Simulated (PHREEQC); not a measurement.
# Ultrapure water in contact with air or piping (model solution)

A made-up water analysis in mg/kgw, 25 °C, pH 5.65, pe -0.1: Na 0.00282; K 1.72e-07; Ca 0.0226; Mg 0.000267; Cl 0.0103; S(6) as SO4 0.0189; Alkalinity as HCO3 0.0363; Ba 0.000247; Zn 1.15e-05; Fe(2) 0.00196.

Valence states are taken as typed.

All values are PHREEQC results (ion-association model, wateq4f.dat), not measurements.

Each row changes one thing in this solution. No solid was allowed to form.

| case | ionic strength (mol/kgw) | CO2 (mol/kgw) | HCO3- (mol/kgw) | CO3-2 (mol/kgw) | HSO4- (mol/kgw) | CaSO4 (mol/kgw) | SI of Barite (BaSO4) | SI of Siderite (FeCO3) |
|---|---|---|---|---|---|---|---|---|
| as made | 4.36e-6 | 1.42e-5 | 2.83e-6 | 5.98e-11 | 4.25e-11 | 2.17e-11 | -5.49 | -6.80 |
| Fe(2) from 0.00196 to 0.00098 mg/kgw | 4.33e-6 | 1.42e-5 | 2.83e-6 | 5.98e-11 | 4.25e-11 | 2.17e-11 | -5.49 | -7.10 |
| pH from 5.65 to 5.5 at the same alkalinity | 5.29e-6 | 2.67e-5 | 3.76e-6 | 5.62e-11 | 6.00e-11 | 2.17e-11 | -5.49 | -6.82 |
| all concentrations times 4 at the same typed pH | 1.07e-5 | 2.32e-5 | 4.62e-6 | 9.79e-11 | 1.69e-10 | 3.43e-10 | -4.29 | -5.99 |
| temperature from 25 to 85 °C at the same typed pH | 4.37e-6 | 1.37e-5 | 2.70e-6 | 9.05e-11 | 2.01e-10 | 3.45e-11 | -5.94 | -6.32 |
| pH from 5.65 to 6.15 at the same alkalinity | 2.83e-6 | 2.05e-6 | 1.29e-6 | 8.59e-11 | 1.35e-11 | 2.18e-11 | -5.49 | -6.64 |

At this temperature some constants are extrapolated from 25 °C, and those without enthalpy data are left unchanged.
